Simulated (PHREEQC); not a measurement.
A solution holds 0.0013 mol NaOH, 0.00011 mol CO2 and 0.00063 mol (CH3)4NCl per kg of water, at 25 °C. Closed to the air; pH follows from the charge balance.

Computed with PHREEQC (ion-association model, phreeqc.dat).

```
quantity                    before     after
------------------------  --------  --------
pH                           11.01      8.14
ionic strength (mol/kgw)   0.00202   0.00441
CO3-2 (mol/kgw)            9.18e-5   8.64e-7
HCO3- (mol/kgw)            1.64e-5  0.000107
CO2 (mol/kgw)             3.41e-10   1.61e-6
```

### Question
What was changed between the two runs?
A) NaOH replaced by Na2HPO4 at the same molality
B) (CH3)4NCl from 0.00063 to 0.00126 mol/kgw
C) 7.5e-05 mol/kgw Na2CO3 added
D) CO2 replaced by Li2CO3 at the same molality
E) NaOH left out

### Answer
A, NaOH replaced by Na2HPO4 at the same molality

Precipitation was switched off in this run. (CH3)4N+ isn't in the database: it is added as a free cation with an ion size of 4 Å.
